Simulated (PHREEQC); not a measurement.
Part of a PHREEQC output (ion-association model, wateq4f.dat) (species under 1e-09 mol/kgw left out):

```
Initial solution 1.

-----------------------------Solution composition------------------------------

	Elements           Molality       Moles

	As(5)             1.600e-02   1.600e-02
	F                 1.220e-02   1.220e-02
	N(-3)             5.100e-03   5.100e-03
	S(6)              9.300e-05   9.300e-05
	Si                1.000e-03   1.000e-03

----------------------------Description of solution----------------------------

                                       pH  =   2.267      Charge balance
                                       pe  =   4.000
                        Activity of water  =   0.999
                 Ionic strength (mol/kgw)  =   1.212e-02
                       Mass of water (kg)  =   1.000e+00
                 Total alkalinity (eq/kg)  =  -2.329e-02
                       Temperature (°C)  =  25.00
                  Electrical balance (eq)  =  -6.319e-16
 Percent error, 100*(Cat-|An|)/(Cat+|An|)  =  -0.00
                               Iterations  =  14
                                  Total H  = 1.110842e+02
                                  Total O  = 5.557061e+01

----------------------------Distribution of species----------------------------

                                               Log       Log       Log    mole V
   Species          Molality    Activity  Molality  Activity     Gamma  cm³/mol

   H+              5.960e-03   5.406e-03    -2.225    -2.267    -0.042      0.00
   H2O             5.551e+01   9.994e-01     1.744    -0.000     0.000     18.07
As(5)         1.600e-02
   H2AsO4-         8.157e-03   7.291e-03    -2.088    -2.137    -0.049     (0)
   H3AsO4          7.843e-03   7.865e-03    -2.106    -2.104     0.001     (0)
   HAsO4-2         1.462e-07   9.332e-08    -6.835    -7.030    -0.195     (0)
F             1.220e-02
   HF              5.320e-03   5.335e-03    -2.274    -2.273     0.001     (0)
   SiF6-2          9.939e-04   6.415e-04    -3.003    -3.193    -0.190     (0)
   F-              7.381e-04   6.581e-04    -3.132    -3.182    -0.050     (0)
   H2F2            7.397e-05   7.418e-05    -4.131    -4.130     0.001     (0)
   HF2-            1.511e-05   1.347e-05    -4.821    -4.871    -0.050     (0)
N(-3)         5.100e-03
   NH4+            5.097e-03   4.556e-03    -2.293    -2.341    -0.049     (0)
   NH4SO4-         2.763e-06   2.477e-06    -5.559    -5.606    -0.048     (0)
S(6)          9.300e-05
   SO4-2           6.545e-05   4.219e-05    -4.184    -4.375    -0.191     (0)
   HSO4-           2.478e-05   2.218e-05    -4.606    -4.654    -0.048     (0)
   NH4SO4-         2.763e-06   2.477e-06    -5.559    -5.606    -0.048     (0)
Si            1.000e-03
   SiF6-2          9.939e-04   6.415e-04    -3.003    -3.193    -0.190     (0)
   H4SiO4          6.080e-06   6.097e-06    -5.216    -5.215     0.001     (0)

------------------------------Saturation indices-------------------------------

  Phase               SI** log IAP   log K(298 K,   1 atm)

  As2O5(cr)       -12.44     -4.21    8.23  As2O5
  Chalcedony       -1.66     -5.21   -3.55  SiO2
  Cristobalite     -1.63     -5.21   -3.59  SiO2
  H2(g)           -12.53    -15.68   -3.15  H2
  H2O(g)           -1.51     -0.00    1.51  H2O
  NH3(g)          -11.09     -9.32    1.77  NH3
  O2(g)           -58.12    -61.01   -2.89  O2
  Quartz           -1.23     -5.21   -3.98  SiO2
  Silicagel        -2.20     -5.21   -3.02  SiO2
  SiO2(a)          -2.50     -5.21   -2.71  SiO2

**For a gas, SI = log10(fugacity). Fugacity = pressure * phi / 1 atm.
  For ideal gases, phi = 1.
```

Question: What share of the As does its main species hold, and what mean charge does dissolved As carry?

Answer: H2AsO4- holds 51 % of the As; over all its species the charge per As is -0.51.

This is a speciation only: nothing precipitates in the calculation. SiF6-2 is the database's only silicon fluoride. Rows of some solids may be left out of the saturation table. The pe isn't typed and stays at its default of 4, so the indices of metals, sulfur and redox gases mean little.
